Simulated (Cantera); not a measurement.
A Cantera script and its output.

```python
import numpy as np
import cantera as ct

gas = ct.Solution("gri30.yaml")
gas.TPX = 500, 69000, {'C2H4': 1.3, 'O2': 6.67, 'N2': 25.1}
inlet = ct.Reservoir(gas, clone=True)
gas.equilibrate("HP")  # start burning
reactor = ct.IdealGasConstPressureReactor(gas, energy="on", clone=False)
exhaust = ct.Reservoir(gas, clone=True)
tau = [0.042, 0.018, 0.008, 0.0035, 0.0015, 0.00068, 0.0003, 0.00013, 5.7e-05, 2.5e-05, 1.1e-05][0]
for a, b in ((inlet, reactor), (reactor, exhaust)):
    ct.MassFlowController(a, b, mdot=lambda t: reactor.mass / tau)
net = ct.ReactorNet([reactor])
show = ['C2H4', 'O2', 'HCO', 'H2O2', 'HO2', 'H2']

rows = []
print(f"{'tau/s':>10s}{'T/K':>9s}" + "".join(f"{s:>11s}" for s in show))
for tau in [0.042, 0.018, 0.008, 0.0035, 0.0015, 0.00068, 0.0003, 0.00013, 5.7e-05, 2.5e-05, 1.1e-05]:
    net.initial_time = 0.0
    net.advance(30 * tau)
    before = gas.X
    net.advance(40 * tau)
    drift = np.max(np.abs(gas.X - before) / (gas.X + 1e-9))
    rows.append([gas.T, *gas[show].X, drift])
    print(f"{tau:10.3e}{gas.T:9.1f}" + "".join(f"{x:11.3e}" for x in gas[show].X))
```

It prints:

```
     tau/s      T/K       C2H4         O2        HCO       H2O2        HO2         H2
 4.200e-02   1905.9  5.899e-06  8.356e-02  4.759e-08  6.556e-08  2.047e-06  3.619e-04
 1.800e-02   1888.0  9.590e-06  8.377e-02  1.199e-07  9.018e-08  3.144e-06  5.898e-04
 8.000e-03   1862.5  1.536e-05  8.413e-02  2.885e-07  1.237e-07  4.832e-06  9.164e-04
 3.500e-03   1826.0  2.551e-05  8.477e-02  6.959e-07  1.728e-07  7.433e-06  1.375e-03
 1.500e-03   1775.9  4.529e-05  8.589e-02  1.678e-06  2.477e-07  1.133e-05  1.967e-03
 6.800e-04   1716.8  8.382e-05  8.771e-02  3.746e-06  3.554e-07  1.669e-05  2.586e-03
 3.000e-04   1641.6  1.818e-04  9.135e-02  8.554e-06  5.369e-07  2.626e-05  3.256e-03
 1.300e-04   1539.7  5.548e-04  9.967e-02  2.059e-05  9.178e-07  5.384e-05  4.243e-03
 5.700e-05    500.0  3.931e-02  2.017e-01 -1.945e-27 -3.241e-18 -9.947e-18 -7.577e-17
 2.500e-05    500.0  3.931e-02  2.017e-01 -7.966e-31 -1.305e-21 -4.005e-21 -3.050e-20
 1.100e-05    500.0  3.931e-02  2.017e-01 -5.028e-32 -8.242e-23 -2.530e-22 -1.927e-21
```

Cantera simulation using GRI-Mech 3.0 (53 species, 325 reactions); the numbers are that mechanism's predictions, not measurements. GRI-Mech 3.0 was tuned for natural gas; its chemistry of ethylene as a main component is partial and can be far from experiment.
